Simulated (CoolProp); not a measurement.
The fluid at 314.36 K and 12.8 MPa (stagnation) flows isentropically through a choked orifice. The same conditions are run with several fluids, on thermodynamics alone (safety and materials aside).

Values from CoolProp's reference Helmholtz-energy equation of state of each fluid (nitrogen: Span 2000; C2F6 (R116): Lemmon 2006; CHF3 (R23): Penoncello 2003; CF4 (R14): Platzer 1990). The equations of Platzer and Polt are older, rougher fits.

### Question
Rank nitrogen, C2F6 (R116), CHF3 (R23), CF4 (R14) by throat to inlet pressure ratio, highest first.

### Answer
CF4 (R14) (0.553), nitrogen (0.507), CHF3 (R23) (0.342), C2F6 (R116) (0.314)

```csv
fluid,mass flux (kg/(m² s)),throat temperature (K)
nitrogen,29600,257.1
C2F6 (R116),118000,297.6
CHF3 (R23),109000,295.2
CF4 (R14),59100,283.7
```
